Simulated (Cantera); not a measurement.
What does this Cantera script print?

```python
import numpy as np
import cantera as ct

gas_names = [...]  # 136 gases of nasa_gas.yaml made of C, H, N, O
cond_names = """
    C(gr) C6H6(L) C7H8(L) C8H18(L),n-octa H2O(s) H2O(L)
""".split()


# ... load() reads the species with a 1 bar reference pressure and builds the phases ...
atoms = {
    'C2H6': {'C': 2, 'H': 6},
    'O2': {'O': 2},
    'N2': {'N': 2},
}
top_T = {'C(gr)': 4500}  # K; cautious upper limits of use, not melting points


# ... equilibrate(T, P, feed) seeds the gas with the atoms and calls Mixture.equilibrate('TP', solver="vcs", rtol=1e-11, max_steps=5000) ...
results = []
feed = {'C2H6': 1, 'O2': 0.58, 'N2': 0.34}  # mol
T = 1623  # K
P = 1900000  # Pa
mix = equilibrate(T, P, feed)
results.append((T, P, feed, dict(zip(mix.species_names, mix.species_moles))))
print(gas.report(threshold=1e-05))
for i in range(1, mix.n_phases):
    print(f"{mix.phase(i).name:16s} {mix.phase_moles(i):12.5e} mol")
```

Output:

```
       temperature   1623 K
          pressure   1.9e+06 Pa
           density   1.5427 kg/m^3
  mean mol. weight   10.957 kg/kmol
   phase of matter   gas

                          1 kg             1 kmol
                     ---------------   ---------------
          enthalpy        1.0787e+06        1.1819e+07  J
   internal energy       -1.5291e+05       -1.6754e+06  J
           entropy             17240        1.8889e+05  J/K
    Gibbs function       -2.6901e+07       -2.9474e+08  J
 heat capacity c_p            3147.1             34482  J/K
 heat capacity c_v            2388.3             26167  J/K

                      mass frac. Y      mole frac. X     chem. pot. / RT
                     ---------------   ---------------   ---------------
               CH4          0.017415          0.011894           -34.984
                CO           0.66096           0.25855           -33.611
               CO2          0.001246        0.00031021           -64.883
    C2H2,acetylene         5.381e-05        2.2643e-05           -21.001
              C2H4        6.5358e-05        2.5526e-05           -37.323
                 H        1.1759e-06        1.2782e-05            -8.161
               HCN         0.0012938        0.00052452           -23.443
               HNC        3.1574e-05        1.2801e-05           -23.443
                H2           0.11956           0.64976           -16.322
               H2O         0.0039746         0.0024173           -47.594
               NH3        0.00018792         0.0001209           -37.426
                N2           0.19519          0.076341           -25.886
     [ +124 minor]        2.7948e-05         1.117e-05

C(gr)             7.96481e-01 mol
```

Method: chemical equilibrium by Gibbs-energy minimisation in Cantera with the NASA 1993 tables (ideal gas, pure condensed phases).
